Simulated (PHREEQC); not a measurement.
PHREEQC input (ion-association model, wateq4f.dat):

```
SOLUTION 1
  temp 92
  units mmol/kgw
  pH 7 charge
  Cl 20
  Ca 10
END
```

Output:

```
Initial solution 1.

-----------------------------Solution composition------------------------------

	Elements           Molality       Moles

	Ca                1.000e-02   1.000e-02
	Cl                2.000e-02   2.000e-02

----------------------------Description of solution----------------------------

                                       pH  =   6.189      Charge balance
                                       pe  =   4.000
                        Activity of water  =   0.999
                 Ionic strength (mol/kgw)  =   3.000e-02
                       Mass of water (kg)  =   1.000e+00
                 Total alkalinity (eq/kg)  =  -2.561e-15
                       Temperature (°C)  =  92.00
                  Electrical balance (eq)  =  -2.033e-13
 Percent error, 100*(Cat-|An|)/(Cat+|An|)  =  -0.00
                               Iterations  =   4
                                  Total H  = 1.110124e+02
                                  Total O  = 5.550622e+01

----------------------------Distribution of species----------------------------

                                               Log       Log       Log    mole V
   Species          Molality    Activity  Molality  Activity     Gamma  cm³/mol

   H+              7.547e-07   6.475e-07    -6.122    -6.189    -0.067      0.00
   OH-             7.532e-07   6.201e-07    -6.123    -6.208    -0.084     (0)
   H2O             5.551e+01   9.995e-01     1.744    -0.000     0.000     18.69
Ca            1.000e-02
   Ca+2            1.000e-02   4.901e-03    -2.000    -2.310    -0.310     (0)
   CaOH+           1.493e-09   1.256e-09    -8.826    -8.901    -0.075     (0)
Cl            2.000e-02
   Cl-             2.000e-02   1.648e-02    -1.699    -1.783    -0.084     (0)
H(0)          3.419e-24
   H2              1.710e-24   1.721e-24   -23.767   -23.764     0.003     (0)
O(0)          1.262e-27
   O2              6.308e-28   6.352e-28   -27.200   -27.197     0.003     (0)

------------------------------Saturation indices-------------------------------

  Phase               SI** log IAP   log K(365 K,   1 atm)

  H2(g)           -20.38    -23.76   -3.39  H2
  H2O(g)           -0.09     -0.00    0.09  H2O
  O2(g)           -24.08    -27.20   -3.11  O2
  Portlandite      -8.56     10.07   18.63  Ca(OH)2

**For a gas, SI = log10(fugacity). Fugacity = pressure * phi / 1 atm.
  For ideal gases, phi = 1.
```

Precipitation was switched off in this run. Species that the database lacks are ignored. Away from 25 °C the constants follow the database's enthalpies or fits; those with neither stay at their 25 °C values. Rows of some solids may be left out of the saturation table. The pe isn't typed and stays at its default of 4, so the indices of metals, sulfur and redox gases mean little. Solids whose constants lack an enthalpy keep their 25 °C log K in the table.
